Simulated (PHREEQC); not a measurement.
PHREEQC input (ion-association model, phreeqc.dat):

```
SOLUTION 1
  temp 80
  units mol/kgw
  pH 7 charge
  F 0.38
  N(-3) 0.13
  Si 0.02
  Cl 0.00032
END
```

Output (species under 1e-12 mol/kgw left out):

```
Initial solution 1.

-----------------------------Solution composition------------------------------

	Elements           Molality       Moles

	Cl                3.200e-04   3.200e-04
	F                 3.800e-01   3.800e-01
	N(-3)             1.300e-01   1.300e-01
	Si                2.000e-02   2.000e-02

----------------------------Description of solution----------------------------

                                       pH  =   3.106      Charge balance
                                       pe  =   4.000
    Specific Conductance (µS/cm,  80°C)  = 26163
                        Density (g/cm³)  =   0.97630
                               Volume (L)  =   1.03483
                        Activity of water  =   0.994
                 Ionic strength (mol/kgw)  =   1.510e-01
                       Mass of water (kg)  =   1.000e+00
                 Total alkalinity (eq/kg)  =  -2.503e-01
                       Temperature (°C)  =  80.00
                  Electrical balance (eq)  =  -1.614e-12
 Percent error, 100*(Cat-|An|)/(Cat+|An|)  =  -0.00
                               Iterations  =  15
                                  Total H  = 1.117028e+02
                                  Total O  = 5.550622e+01

----------------------------Distribution of species----------------------------

                                               Log       Log       Log    mole V
   Species          Molality    Activity  Molality  Activity     Gamma  cm³/mol

   H+              9.912e-04   7.843e-04    -3.004    -3.106    -0.102      0.00
   OH-             4.634e-10   3.266e-10    -9.334    -9.486    -0.152     -3.92
   H2O             5.551e+01   9.936e-01     1.744    -0.003     0.000     18.54
Cl            3.200e-04
   Cl-             3.200e-04   2.277e-04    -3.495    -3.643    -0.148     17.90
F             3.800e-01
   HF              1.361e-01   1.409e-01    -0.866    -0.851     0.015     13.90
   F-              5.741e-02   4.046e-02    -1.241    -1.393    -0.152     -2.11
   HF2-            3.326e-02   2.443e-02    -1.478    -1.612    -0.134     22.84
   SiF6-2          2.000e-02   5.825e-03    -1.699    -2.235    -0.536     44.21
N(-3)         1.300e-01
   NH4+            1.300e-01   8.849e-02    -0.886    -1.053    -0.167     18.29
   NH3             1.611e-06   1.668e-06    -5.793    -5.778     0.015     24.35
Si            2.000e-02
   SiF6-2          2.000e-02   5.825e-03    -1.699    -2.235    -0.536     44.21
   H4SiO4          1.568e-10   1.623e-10    -9.805    -9.790     0.015     49.37

------------------------------Saturation indices-------------------------------

  Phase               SI** log IAP   log K(353 K,   1 atm)

  Chalcedony       -6.77     -9.78   -3.01  SiO2
  H2(g)           -14.43    -17.56   -3.13  H2
  H2O(g)           -0.34     -0.00    0.33  H2O
  NH3(g)           -6.64     -5.78    0.86  NH3
  O2(g)           -39.17    -42.28   -3.11  O2
  Quartz           -6.49     -9.78   -3.30  SiO2
  SiO2(a)          -7.45     -9.78   -2.33  SiO2

**For a gas, SI = log10(fugacity). Fugacity = pressure * phi / 1 atm.
  For ideal gases, phi = 1.
```

This is a speciation only: nothing precipitates in the calculation. Away from 25 °C the constants follow the database's enthalpies or fits; those with neither stay at their 25 °C values. SiF6-2 is the database's only silicon fluoride. Rows of some solids may be left out of the saturation table. The pe isn't typed and stays at its default of 4, so the indices of metals, sulfur and redox gases mean little. The printed conductance leaves out ions that have no diffusion coefficient in the database. Solids whose constants lack an enthalpy keep their 25 °C log K in the table.
